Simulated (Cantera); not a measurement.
Ignition delay

Mixture: 3.32 % C2H4, 20.3 % O2, 76.4 % N2, equivalence ratio 0.49, at 1130 Torr, adiabatic and at constant volume. Ignition delay is the time to a rise of 400 K.

Detailed kinetics in Cantera: GRI-Mech 3.0 (53 species, 325 reactions). GRI-Mech 3.0 was tuned for natural gas; its chemistry of ethylene as a main component is partial and can be far from experiment.

```json
[
 {"T0 (K)": "1150", "delay (ms)": "1.27"},
 {"T0 (K)": "1225", "delay (ms)": "0.214"},
 {"T0 (K)": "1300", "delay (ms)": "0.0895"},
 {"T0 (K)": "1375", "delay (ms)": "0.0520"},
 {"T0 (K)": "1450", "delay (ms)": "0.0346"},
 {"T0 (K)": "1525", "delay (ms)": "0.0248"},
 {"T0 (K)": "1600", "delay (ms)": "0.0187"},
 {"T0 (K)": "1675", "delay (ms)": "0.0146"}
]
```

- apparent activation energy between 1525 and 1675 K = 76 kJ/mol
